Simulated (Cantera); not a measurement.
Cantera run:

```python
import numpy as np
import cantera as ct

gas_names = """
    C CCL CCL2 CCL3 CCL4 CH CHCL CHCL3 CH2 CH2CL2 CH3 CH3CL CH4 C2 C2CL2 C2CL4 C2CL6 C2H C2HCL
    C2H2,acetylene C2H2,vinylidene C2H3,vinyl C2H4 C2H5 C2H6 C3 C3H3,propargyl C3H4,allene C3H4,propyne
    C3H4,cyclo- C3H5,allyl C3H6,propylene C3H6,cyclo- C3H7,n-propyl C3H7,i-propyl C3H8 C4 C4H2
    C4H4,1,3-cyclo- C4H6,butadiene C4H6,2-butyne C4H6,cyclo- C4H8,1-butene C4H8,cis2-buten
    C4H8,tr2-butene C4H8,isobutene C4H8,cyclo- C4H9,n-butyl C4H9,i-butyl C4H9,s-butyl C4H9,t-butyl
    C4H10,isobutane C4H10,n-butane C5 C5H6,1,3cyclo- C5H8,cyclo- C5H10,1-pentene C5H10,cyclo-
    C5H11,pentyl C5H11,t-pentyl C5H12,n-pentane C5H12,i-pentane CH3C(CH3)2CH3 C6H2 C6H5,phenyl C6H6
    C6H10,cyclo- C6H12,1-hexene C6H12,cyclo- C6H13,n-hexyl C7H7,benzyl C7H8 C7H14,1-heptene
    C7H15,n-heptyl C7H16,n-heptane C8H8,styrene C8H10,ethylbenz C8H16,1-octene C8H17,n-octyl
    C8H18,isooctane C8H18,n-octane C9H19,n-nonyl C10H8,naphthale C10H21,n-decyl C12H9,o-bipheny
    C12H10,bipheny CL CL2 H HCL H2 Si SiC SiC2 SiC4H12 SiCL SiCL2 SiCL3 SiCL4 SiH SiHCL3 SiH2 SiH2CL2
    SiH3 SiH3CL SiH4 Si2 Si2C Si3
""".split()
cond_names = """
    C(gr) C6H6(L) C7H8(L) C8H18(L),n-octa Si(cr) Si(L) SiC(b)
""".split()


def load(file, names, dense=False):
    # The tables refer to 1 bar. Condensed volumes are neglected.
    table = {s.name: s for s in ct.Species.list_from_file(file)}
    out = []
    for n in names:
        d = dict(table[n].input_data)
        d["thermo"] = dict(d["thermo"], **{"reference-pressure": 1e5})
        if dense:
            d["equation-of-state"] = {"model": "constant-volume", "density": "1e6 g/cm^3"}
        out.append(ct.Species.from_dict(d))
    return out


gas = ct.Solution(thermo="ideal-gas", species=load("nasa_gas.yaml", gas_names))
cond = {s.name: ct.Solution(thermo="fixed-stoichiometry", species=[s], name=s.name)
        for s in load("nasa_condensed.yaml", cond_names, dense=True)}
atoms = {
    'Si(CH3)4': {'Si': 1, 'C': 4, 'H': 12},
    'HCl': {'H': 1, 'CL': 1},
    'H2': {'H': 2},
    'CH4': {'C': 1, 'H': 4},
}
top_T = {'C(gr)': 4500, 'SiC(b)': 3050}  # K; cautious upper limits of use, not melting points


def equilibrate(T, P, feed):
    n = {}
    for name, mol in feed.items():
        for a, k in atoms[name].items():
            n[a] = n.get(a, 0.0) + k * mol
    gas.TPX = T, P, n
    mass = sum(n.values()) * gas.mean_molecular_weight
    gas.equilibrate("TP")
    valid = [c for c in cond.values() if c.min_temp <= T <= top_T.get(c.name, c.max_temp)]
    mix = ct.Mixture([(gas, mass / gas.mean_molecular_weight)] + [(c, 0.0) for c in valid])
    mix.T, mix.P = T, P
    mix.equilibrate("TP", solver="vcs", rtol=1e-11, max_steps=5000)
    return mix


results = []
feed = {'Si(CH3)4': 1, 'HCl': 0.36, 'H2': 120, 'CH4': 1.7}  # mol
T = 2023.15  # K
P = 1000  # Pa
mix = equilibrate(T, P, feed)
results.append((T, P, feed, dict(zip(mix.species_names, mix.species_moles))))
print(gas.report(threshold=1e-05))
for i in range(1, mix.n_phases):
    print(f"{mix.phase(i).name:16s} {mix.phase_moles(i):12.5e} mol")
```

Output:

```
       temperature   2023.2 K
          pressure   1000 Pa
           density   0.00012626 kg/m^3
  mean mol. weight   2.1239 kg/kmol
   phase of matter   gas

                          1 kg             1 kmol
                     ---------------   ---------------
          enthalpy         2.718e+07        5.7729e+07  J
   internal energy         1.926e+07        4.0907e+07  J
           entropy        1.0726e+05        2.2781e+05  J/K
    Gibbs function       -1.8982e+08       -4.0317e+08  J
 heat capacity c_p             16036             34061  J/K
 heat capacity c_v             12122             25746  J/K

                      mass frac. Y      mole frac. X     chem. pot. / RT
                     ---------------   ---------------   ---------------
    C2H2,acetylene          0.010712        0.00087377           -29.725
                CL        0.00064457        3.8618e-05           -30.283
                 H         0.0089186          0.018792           -12.073
               HCL          0.046415          0.002704           -42.355
                H2           0.92752           0.97719           -24.145
                Si          0.004497        0.00034009           -8.7706
              SiC2        0.00038427        1.5663e-05            -14.35
               SiH        0.00029608        2.1615e-05           -20.843
              Si2C        0.00032962        1.0268e-05           -20.331
     [ +100 minor]        0.00028194        1.6947e-05

C(gr)             4.51814e+00 mol
Si(L)             0.00000e+00 mol
SiC(b)            9.46411e-01 mol
```

These are equilibrium values from Cantera (NASA tables, ideal gas, pure condensed phases), not measurements of a reactor.
